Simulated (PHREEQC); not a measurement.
Consider water at 20 °C with 0.022 mol HBr, 9.1e-05 mol NiCl2 and 0.0051 mol MgCl2 per kg of water. Closed to the air; pH follows from the charge balance.

Equilibrium calculation in PHREEQC: ion-association model, wateq4f.dat.

| quantity | before | after |
|---|---|---|
| pH | 1.72 | 6.88 |
| Ni+2 (mol/kgw) | 8.69e-5 | 8.54e-5 |
| NiBr+ (mol/kgw) | 2.99e-6 | 4.73e-6 |
| NiCl+ (mol/kgw) | 1.11e-6 | 8.71e-7 |
| SI of Brucite (Mg(OH)2) | -16.32 | -6.08 |

### Question
Which change was made?
A) 0.0015 mol/kgw LiOH added
B) HBr replaced by CaBr2 at the same molality
C) diluted 5-fold with water
D) diluted 100-fold with water
E) NiCl2 from 9.1e-05 to 0.0001 mol/kgw

### Answer
B, HBr replaced by CaBr2 at the same molality

This is a speciation only: nothing precipitates in the calculation.
